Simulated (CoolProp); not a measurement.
A single-stage vapour-compression cycle with CF3OCH3 (HFE-143m): evaporating at 258.15 K (dew point), condensing at 280.15 K (bubble point), superheat 0 K, subcooling 5 K, compressor efficiency 0.7, no pressure losses. Each further row changes one setting.

Model: reference Helmholtz-energy equation of state, Akasaka 2012, in CoolProp.

| case | cooling COP | pressure ratio | discharge temperature (K) | refrigerating effect (kJ/kg) | volumetric capacity (kJ/m³) |
|---|---|---|---|---|---|
| as stated | 7.76 | 2.25 | 289.3 | 185 | 1340 |
| evaporating temperature 263.15 K | 10.4 | 1.84 | 286.9 | 188 | 1640 |
| condensing temperature 275.15 K | 10.3 | 1.89 | 282.6 | 192 | 1390 |
| subcooling 10 K | 8.06 | 2.25 | 289.3 | 192 | 1390 |
| superheat 10 K | 7.76 | 2.25 | 299.7 | 194 | 1340 |
| compressor efficiency 0.6 | 6.66 | 2.25 | 293.2 | 185 | 1340 |
